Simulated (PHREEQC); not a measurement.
Predominance of Mn at 25 °C: total Mn 3e-06 mol/kgw, S(6) 0.00021, in an inert sodium salt; pH is set by adding NaOH or an inert acid, and the ionic strength runs from 0.10 to 0.53 mol/kgw over the map. No CO2 enters from the air. The second axis is log10 of total C(4) in mol/kgw; Mn is present as Mn(2), closed to oxygen. Only these solids could form: Rhodochrosite, Pyrochroite.  Each point names the form that holds most of the Mn.

Computed with PHREEQC (ion-association model, wateq4f.dat).

```
log total C(4) | pH from 1 to 9 in steps of 0.5
    -1 | A  A  A  A  A  A  A  A  A  A  A  C  C  B  B  B  B
 -1.42 | A  A  A  A  A  A  A  A  A  A  A  A  A  B  B  B  B
 -1.83 | A  A  A  A  A  A  A  A  A  A  A  A  A  A  B  B  B
 -2.25 | A  A  A  A  A  A  A  A  A  A  A  A  A  A  B  B  B
 -2.67 | A  A  A  A  A  A  A  A  A  A  A  A  A  A  A  B  B
 -3.08 | A  A  A  A  A  A  A  A  A  A  A  A  A  A  A  A  B
  -3.5 | A  A  A  A  A  A  A  A  A  A  A  A  A  A  A  A  A
 -3.92 | A  A  A  A  A  A  A  A  A  A  A  A  A  A  A  A  A
 -4.33 | A  A  A  A  A  A  A  A  A  A  A  A  A  A  A  A  A
 -4.75 | A  A  A  A  A  A  A  A  A  A  A  A  A  A  A  A  A
 -5.17 | A  A  A  A  A  A  A  A  A  A  A  A  A  A  A  A  A
 -5.58 | A  A  A  A  A  A  A  A  A  A  A  A  A  A  A  A  A
    -6 | A  A  A  A  A  A  A  A  A  A  A  A  A  A  A  A  A
```

Key: A = Mn+2, B = Rhodochrosite (solid), C = MnHCO3+.

Phases and species missing from the database can't appear, and slow reactions may keep a real system off this map.
